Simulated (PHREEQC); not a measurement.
Part of a PHREEQC output (ion-association model, phreeqc.dat) (species under 1e-09 mol/kgw left out):

```
Initial solution 1.

-----------------------------Solution composition------------------------------

	Elements           Molality       Moles

	F                 4.360e-01   4.360e-01
	P                 5.600e-01   5.600e-01
	Si                1.100e-02   1.100e-02

----------------------------Description of solution----------------------------

                                       pH  =   1.114      Charge balance
                                       pe  =   4.000
    Specific Conductance (µS/cm,  20°C)  = 25738
                        Density (g/cm³)  =   1.03057
                               Volume (L)  =   1.03230
                        Activity of water  =   0.983
                 Ionic strength (mol/kgw)  =   1.043e-01
                       Mass of water (kg)  =   1.000e+00
                 Total alkalinity (eq/kg)  =  -9.960e-01
                       Temperature (°C)  =  20.00
                  Electrical balance (eq)  =  -3.402e-13
 Percent error, 100*(Cat-|An|)/(Cat+|An|)  =  -0.00
                               Iterations  =  13
                                  Total H  = 1.130844e+02
                                  Total O  = 5.774622e+01

----------------------------Distribution of species----------------------------

                                               Log       Log       Log    mole V
   Species          Molality    Activity  Molality  Activity     Gamma  cm³/mol

   H+              9.329e-02   7.695e-02    -1.030    -1.114    -0.084      0.00
   H2O             5.551e+01   9.825e-01     1.744    -0.008     0.000     18.05
F             4.360e-01
   HF              3.538e-01   3.624e-01    -0.451    -0.441     0.010     12.26
   SiF6-2          1.100e-02   4.113e-03    -1.959    -2.386    -0.427     43.28
   HF2-            5.864e-03   4.577e-03    -2.232    -2.339    -0.108     22.07
   F-              4.517e-03   3.433e-03    -2.345    -2.464    -0.119     -1.12
P             5.600e-01
   H3PO4           4.991e-01   5.112e-01    -0.302    -0.291     0.010     47.12
   H2PO4-          6.091e-02   4.795e-02    -1.215    -1.319    -0.104     33.69
   HPO4-2          1.006e-07   3.760e-08    -6.998    -7.425    -0.427      7.90
Si            1.100e-02
   SiF6-2          1.100e-02   4.113e-03    -1.959    -2.386    -0.427     43.28

------------------------------Saturation indices-------------------------------

  Phase               SI** log IAP   log K(293 K,   1 atm)

  Chalcedony       -9.93    -13.54   -3.61  SiO2
  H2(g)           -10.27    -13.36   -3.09  H2
  H2O(g)           -1.64     -0.01    1.63  H2O
  O2(g)           -64.47    -67.33   -2.85  O2
  Quartz           -9.49    -13.54   -4.06  SiO2
  SiO2(a)         -10.79    -13.54   -2.75  SiO2

**For a gas, SI = log10(fugacity). Fugacity = pressure * phi / 1 atm.
  For ideal gases, phi = 1.
```

Task: What share of the P does its main species hold, and what mean charge does dissolved P carry?

Result: H3PO4 holds 89 % of the P; over all its species the charge per P is -0.11.

Precipitation was switched off in this run. SiF6-2 is the database's only silicon fluoride. Rows of some solids may be left out of the saturation table. The pe isn't typed and stays at its default of 4, so the indices of metals, sulfur and redox gases mean little. The printed conductance leaves out ions that have no diffusion coefficient in the database.
